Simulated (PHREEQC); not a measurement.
Part of a PHREEQC output (ion-association model, wateq4f.dat) (species under 1e-09 mol/kgw left out):

```
Initial solution 1.

-----------------------------Solution composition------------------------------

	Elements           Molality       Moles

	As(5)             7.500e-03   7.500e-03
	Cl                6.000e-05   6.000e-05
	Na                7.906e-02   7.906e-02
	Ni                5.300e-02   5.300e-02
	P                 7.900e-02   7.900e-02
	S(6)              5.300e-02   5.300e-02

----------------------------Description of solution----------------------------

                                       pH  =   3.399      Charge balance
                                       pe  =   4.000
                        Activity of water  =   0.996
                 Ionic strength (mol/kgw)  =   2.079e-01
                       Mass of water (kg)  =   1.000e+00
                 Total alkalinity (eq/kg)  =  -7.500e-03
                       Temperature (°C)  =  75.00
                  Electrical balance (eq)  =  -1.603e-15
 Percent error, 100*(Cat-|An|)/(Cat+|An|)  =  -0.00
                               Iterations  =  11
                                  Total H  = 1.111929e+02
                                  Total O  = 5.606422e+01

----------------------------Distribution of species----------------------------

                                               Log       Log       Log    mole V
   Species          Molality    Activity  Molality  Activity     Gamma  cm³/mol

   H+              5.121e-04   3.994e-04    -3.291    -3.399    -0.108      0.00
   H2O             5.551e+01   9.958e-01     1.744    -0.002     0.000     18.48
As(5)         7.500e-03
   H2AsO4-         6.924e-03   4.998e-03    -2.160    -2.301    -0.142     (0)
   H3AsO4          5.717e-04   5.997e-04    -3.243    -3.222     0.021     (0)
   HAsO4-2         3.844e-06   1.043e-06    -5.415    -5.982    -0.566     (0)
Cl            6.000e-05
   Cl-             5.870e-05   4.022e-05    -4.231    -4.396    -0.164     (0)
   NiCl+           1.302e-06   9.400e-07    -5.885    -6.027    -0.142     (0)
Na            7.906e-02
   Na+             7.538e-02   5.413e-02    -1.123    -1.267    -0.144     (0)
   NaSO4-          3.679e-03   2.662e-03    -2.434    -2.575    -0.141     (0)
   NaHPO4-         1.543e-06   1.116e-06    -5.812    -5.952    -0.141     (0)
Ni            5.300e-02
   Ni+2            3.428e-02   9.306e-03    -1.465    -2.031    -0.566     (0)
   NiSO4           1.870e-02   1.961e-02    -1.728    -1.707     0.021     (0)
   Ni(SO4)2-2      2.007e-05   5.449e-06    -4.697    -5.264    -0.566     (0)
   NiCl+           1.302e-06   9.400e-07    -5.885    -6.027    -0.142     (0)
   NiOH+           9.006e-08   6.500e-08    -7.045    -7.187    -0.142     (0)
P             7.900e-02
   H2PO4-          7.396e-02   5.350e-02    -1.131    -1.272    -0.141     (0)
   H3PO4           4.997e-03   5.242e-03    -2.301    -2.281     0.021     (0)
   HPO4-2          4.039e-05   1.057e-05    -4.394    -4.976    -0.582     (0)
   NaHPO4-         1.543e-06   1.116e-06    -5.812    -5.952    -0.141     (0)
S(6)          5.300e-02
   SO4-2           2.912e-02   7.478e-03    -1.536    -2.126    -0.590     (0)
   NiSO4           1.870e-02   1.961e-02    -1.728    -1.707     0.021     (0)
   NaSO4-          3.679e-03   2.662e-03    -2.434    -2.575    -0.141     (0)
   HSO4-           1.465e-03   1.032e-03    -2.834    -2.986    -0.152     (0)
   Ni(SO4)2-2      2.007e-05   5.449e-06    -4.697    -5.264    -0.566     (0)

------------------------------Saturation indices-------------------------------

  Phase               SI** log IAP   log K(348 K,   1 atm)

  As2O5(cr)       -13.87     -6.44    7.43  As2O5
  Bunsenite        -5.17      4.76    9.93  NiO
  H2(g)           -14.80    -18.13   -3.34  H2
  H2O(g)           -0.40     -0.00    0.40  H2O
  Halite           -7.34     -5.66    1.68  NaCl
  Mirabilite       -5.56     -4.68    0.88  Na2SO4:10H2O
  Morenosite       -2.12     -4.17   -2.05  NiSO4:7H2O
  Ni(OH)2          -9.24      4.76   14.01  Ni(OH)2
  Ni3(AsO4)2:8H2O  -8.15    -33.66  -25.51  Ni3(AsO4)2:8H2O
  Ni3(PO4)2        -1.90    -33.20  -31.30  Ni3(PO4)2
  Ni4(OH)6SO4     -21.87     10.13   32.00  Ni4(OH)6SO4
  O2(g)           -39.20    -42.30   -3.10  O2
  Retgersite       -2.24     -4.17   -1.92  NiSO4:6H2O
  Thenardite       -4.42     -4.66   -0.24  Na2SO4

**For a gas, SI = log10(fugacity). Fugacity = pressure * phi / 1 atm.
  For ideal gases, phi = 1.
```

**Question.** What share of the Ni does its main species hold, and what mean charge does dissolved Ni carry?

**Answer.** Ni+2 holds 65 % of the Ni; over all its species the charge per Ni is 1.29.

Precipitation was switched off in this run. Species that the database lacks are ignored. H3PO4, which wateq4f.dat lacks, is added to it with the constant of phreeqc.dat. Away from 25 °C the constants follow the database's enthalpies or fits; those with neither stay at their 25 °C values. The database has no phosphate complexes of Ni. The database has no arsenate complexes of Ni. Rows of some solids may be left out of the saturation table. The pe isn't typed and stays at its default of 4, so the indices of metals, sulfur and redox gases mean little. Solids whose constants lack an enthalpy keep their 25 °C log K in the table.
